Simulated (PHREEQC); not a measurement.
Part of a PHREEQC output (ion-association model, wateq4f.dat) (species under 1e-09 mol/kgw left out):

```
Initial solution 1.

-----------------------------Solution composition------------------------------

	Elements           Molality       Moles

	Ca                1.420e-03   1.420e-03
	Cl                6.346e-04   6.346e-04
	Fe(3)             1.601e-05   1.601e-05
	K                 6.087e-07   6.087e-07
	Mg                5.347e-04   5.347e-04
	Na                4.184e-03   4.184e-03
	Ni                1.294e-06   1.294e-06
	S(6)              7.943e-03   7.943e-03
	Zn                1.306e-04   1.306e-04

----------------------------Description of solution----------------------------

                                       pH  =   2.360
                                       pe  =   9.300
                        Activity of water  =   1.000
                 Ionic strength (mol/kgw)  =   1.564e-02
                       Mass of water (kg)  =   1.000e+00
                 Total alkalinity (eq/kg)  =  -9.422e-03
                       Temperature (°C)  =  91.00
                  Electrical balance (eq)  =   1.276e-03
 Percent error, 100*(Cat-|An|)/(Cat+|An|)  =   5.61
                               Iterations  =   6
                                  Total H  = 1.110218e+02
                                  Total O  = 5.553800e+01

----------------------------Distribution of species----------------------------

                                               Log       Log       Log    mole V
   Species          Molality    Activity  Molality  Activity     Gamma  cm³/mol

   H+              4.932e-03   4.365e-03    -2.307    -2.360    -0.053      0.00
   H2O             5.551e+01   9.997e-01     1.744    -0.000     0.000     18.68
Ca            1.420e-03
   Ca+2            1.063e-03   6.123e-04    -2.974    -3.213    -0.239     (0)
   CaSO4           3.243e-04   3.255e-04    -3.489    -3.487     0.002     (0)
   CaHSO4+         3.272e-05   2.834e-05    -4.485    -4.548    -0.062     (0)
Cl            6.346e-04
   Cl-             6.336e-04   5.472e-04    -3.198    -3.262    -0.064     (0)
   ZnCl+           1.043e-06   9.028e-07    -5.982    -6.044    -0.063     (0)
   FeCl+2          1.587e-08   9.090e-09    -7.799    -8.041    -0.242     (0)
Fe(3)         1.601e-05
   FeSO4+          6.649e-06   5.784e-06    -5.177    -5.238    -0.060     (0)
   FeOH+2          6.164e-06   3.531e-06    -5.210    -5.452    -0.242     (0)
   Fe(OH)2+        2.385e-06   2.079e-06    -5.622    -5.682    -0.060     (0)
   Fe+3            2.977e-07   9.918e-08    -6.526    -7.004    -0.477     (0)
   Fe(SO4)2-       2.902e-07   2.514e-07    -6.537    -6.600    -0.062     (0)
   FeHSO4+2        2.050e-07   1.153e-07    -6.688    -6.938    -0.250     (0)
   FeCl+2          1.587e-08   9.090e-09    -7.799    -8.041    -0.242     (0)
K             6.087e-07
   K+              5.917e-07   5.110e-07    -6.228    -6.292    -0.064     (0)
   KSO4-           1.701e-08   1.483e-08    -7.769    -7.829    -0.060     (0)
Mg            5.347e-04
   Mg+2            2.844e-04   1.657e-04    -3.546    -3.781    -0.235     (0)
   MgSO4           2.503e-04   2.512e-04    -3.601    -3.600     0.002     (0)
Na            4.184e-03
   Na+             4.138e-03   3.591e-03    -2.383    -2.445    -0.062     (0)
   NaSO4-          4.678e-05   4.078e-05    -4.330    -4.390    -0.060     (0)
Ni            1.294e-06
   Ni+2            1.011e-06   5.686e-07    -5.995    -6.245    -0.250     (0)
   NiSO4           2.828e-07   2.839e-07    -6.548    -6.547     0.002     (0)
S(6)          7.943e-03
   HSO4-           4.436e-03   3.849e-03    -2.353    -2.415    -0.062     (0)
   SO4-2           2.812e-03   1.608e-03    -2.551    -2.794    -0.243     (0)
   CaSO4           3.243e-04   3.255e-04    -3.489    -3.487     0.002     (0)
   MgSO4           2.503e-04   2.512e-04    -3.601    -3.600     0.002     (0)
   NaSO4-          4.678e-05   4.078e-05    -4.330    -4.390    -0.060     (0)
   CaHSO4+         3.272e-05   2.834e-05    -4.485    -4.548    -0.062     (0)
   ZnSO4           3.221e-05   3.233e-05    -4.492    -4.490     0.002     (0)
   FeSO4+          6.649e-06   5.784e-06    -5.177    -5.238    -0.060     (0)
   Zn(SO4)2-2      4.956e-07   2.788e-07    -6.305    -6.555    -0.250     (0)
   Fe(SO4)2-       2.902e-07   2.514e-07    -6.537    -6.600    -0.062     (0)
   NiSO4           2.828e-07   2.839e-07    -6.548    -6.547     0.002     (0)
   FeHSO4+2        2.050e-07   1.153e-07    -6.688    -6.938    -0.250     (0)
   KSO4-           1.701e-08   1.483e-08    -7.769    -7.829    -0.060     (0)
Zn            1.306e-04
   Zn+2            9.689e-05   5.656e-05    -4.014    -4.247    -0.234     (0)
   ZnSO4           3.221e-05   3.233e-05    -4.492    -4.490     0.002     (0)
   ZnCl+           1.043e-06   9.028e-07    -5.982    -6.044    -0.063     (0)
   Zn(SO4)2-2      4.956e-07   2.788e-07    -6.305    -6.555    -0.250     (0)

------------------------------Saturation indices-------------------------------

  Phase               SI** log IAP   log K(364 K,   1 atm)

  Bianchite        -5.26     -7.04   -1.79  ZnSO4:6H2O
  Brucite         -12.30      0.94   13.24  Mg(OH)2
  Bunsenite       -10.80     -1.53    9.27  NiO
  Epsomite         -4.81     -6.58   -1.77  MgSO4:7H2O
  Fe(OH)2.7Cl.3     1.43     -1.61   -3.04  Fe(OH)2.7Cl0.3
  Fe(OH)3(a)       -4.82      0.08    4.89  Fe(OH)3
  Goethite          3.00      0.08   -2.92  FeOOH
  Goslarite        -5.52     -7.04   -1.52  ZnSO4:7H2O
  Gypsum           -1.21     -6.01   -4.80  CaSO4:2H2O
  H2(g)           -23.32    -26.70   -3.38  H2
  H2O(g)           -0.11     -0.00    0.11  H2O
  Halite           -7.41     -5.71    1.70  NaCl
  Hematite          8.26      0.15   -8.11  Fe2O3
  Jarosite(ss)     -8.00    -17.83   -9.83  (K0.77Na0.03H0.2)Fe3(SO4)2(OH)6
  Jarosite-K       -5.36    -18.73  -13.37  KFe3(SO4)2(OH)6
  Jarosite-Na      -4.80    -14.88  -10.09  NaFe3(SO4)2(OH)6
  JarositeH        -2.08    -14.80  -12.72  (H3O)Fe3(SO4)2(OH)6
  Maghemite        -6.23      0.15    6.39  Fe2O3
  Mirabilite       -9.09     -7.68    1.41  Na2SO4:10H2O
  Morenosite       -7.07     -9.04   -1.97  NiSO4:7H2O
  Ni(OH)2         -16.37     -1.53   14.85  Ni(OH)2
  Ni4(OH)6SO4     -45.62    -13.62   32.00  Ni4(OH)6SO4
  O2(g)           -18.42    -21.53   -3.11  O2
  Portlandite     -17.17      1.51   18.68  Ca(OH)2
  Retgersite       -7.15     -9.04   -1.89  NiSO4:6H2O
  Thenardite       -7.43     -7.68   -0.25  Na2SO4
  Zincite(c)       -7.76      0.47    8.24  ZnO
  Zincosite        -7.50     -7.04    0.46  ZnSO4
  Zn(OH)2-a       -11.98      0.47   12.45  Zn(OH)2
  Zn(OH)2-b       -11.28      0.47   11.75  Zn(OH)2
  Zn(OH)2-c       -11.73      0.47   12.20  Zn(OH)2
  Zn(OH)2-e       -11.03      0.47   11.50  Zn(OH)2
  Zn(OH)2-g       -11.24      0.47   11.71  Zn(OH)2
  Zn2(OH)2SO4     -14.07     -6.57    7.50  Zn2(OH)2SO4
  Zn2(OH)3Cl      -19.88     -4.68   15.20  Zn2(OH)3Cl
  Zn3O(SO4)2      -24.39    -13.61   10.78  ZnO:2ZnSO4
  Zn4(OH)6SO4     -34.02     -5.62   28.40  Zn4(OH)6SO4
  Zn5(OH)8Cl2     -47.38     -8.88   38.50  Zn5(OH)8Cl2
  ZnCl2           -15.48    -10.77    4.71  ZnCl2
  ZnMetal         -43.72    -22.85   20.87  Zn
  ZnO(a)          -10.84      0.47   11.31  ZnO
  ZnSO4:H2O        -5.06     -7.04   -1.98  ZnSO4:H2O

**For a gas, SI = log10(fugacity). Fugacity = pressure * phi / 1 atm.
  For ideal gases, phi = 1.
```

What share of the Mg does its main species hold, and what mean charge does dissolved Mg carry?

Mg+2 holds 53 % of the Mg; over all its species the charge per Mg is 1.06.

This is a speciation only: nothing precipitates in the calculation. Examples of supersaturated solids here: Hematite (slow to form), Goethite (slow to form). Others may be too. Away from 25 °C the constants follow the database's enthalpies or fits; those with neither stay at their 25 °C values. Rows of some solids may be left out of the saturation table. Solids whose constants lack an enthalpy keep their 25 °C log K in the table.
